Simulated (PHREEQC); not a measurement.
A solution holds 0.096 mol ZnCl2, 2.7e-05 mol Ca(OH)2, 0.52 mol NaHSO4 and 0.00015 mol Na2B4O7 per kg of water, at 25 °C. Closed to the air; pH follows from the charge balance.

All values are PHREEQC results (ion-association model, phreeqc.dat), not measurements.

### Question
Give the saturation index SI = log(IAP/K) of Halite (NaCl), Gypsum (CaSO4:2H2O), before anything precipitates. Which could form?

### Answer
Halite -2.97; Gypsum -2.79. All of them are undersaturated. (pH 0.82.)

The ionic strength is past about 0.7 mol/kgw, beyond the range of this activity model, so the values are rough.
